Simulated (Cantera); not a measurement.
**Dilute partial oxidation**

An isothermal, constant-pressure homogeneous reactor starts with 0.528 % C2H6, 1.76 % O2, 97.7 % N2, equivalence ratio 1.1, at 1525 K and 1.50 bar.

Cantera simulation using GRI-Mech 3.0 (53 species, 325 reactions); the numbers are that mechanism's predictions, not measurements. The temperature is held fixed by assumption; the heat of reaction is taken as removed at once.

```
t (s)      x C2H6      x O2   x C2H2     x CH3    x H2O2      x NO    x CH2
--------  -------  --------  -------  --------  --------  --------  -------
2.00e-5   0.00509    0.0176  5.88e-8  0.000203   1.49e-9  7.02e-12  1.04e-7
6.83e-5   0.00288    0.0169  6.24e-5  0.000421   1.14e-7   6.23e-9  1.83e-6
0.000233  1.79e-9   0.00529  5.69e-6   3.58e-6   1.30e-7   3.11e-6  3.20e-7
0.000795   <1e-12   0.00189   <1e-12    <1e-12   1.07e-7   1.09e-5   <1e-12
0.00271    <1e-12  0.000687   <1e-12    <1e-12   4.35e-8   1.30e-5   <1e-12
0.00926    <1e-12  0.000176   <1e-12    <1e-12   1.14e-8   1.35e-5   <1e-12
0.0316     <1e-12   2.26e-5   <1e-12    <1e-12   1.53e-9   1.35e-5   <1e-12
0.108      <1e-12   1.30e-6   <1e-12    <1e-12  8.44e-11   1.34e-5   <1e-12
0.368      <1e-12   6.86e-8   <1e-12    <1e-12  4.14e-12   1.33e-5   <1e-12
1.26       <1e-12   6.06e-9   <1e-12    <1e-12    <1e-12   1.31e-5   <1e-12
4.29       <1e-12   2.80e-9   <1e-12    <1e-12    <1e-12   1.27e-5   <1e-12
14.6       <1e-12   2.73e-9   <1e-12    <1e-12    <1e-12   1.17e-5   <1e-12
50.0       <1e-12   2.64e-9   <1e-12    <1e-12    <1e-12   9.19e-6   <1e-12
```
x: mole fraction; the columns are a selection and need not sum to one.

Equilibrium at this temperature and pressure: C2H6 <1e-12, O2 2.49e-9, C2H2 <1e-12, CH3 <1e-12, H2O2 <1e-12, NO 1.68e-7, CH2 <1e-12 (gas phase only).
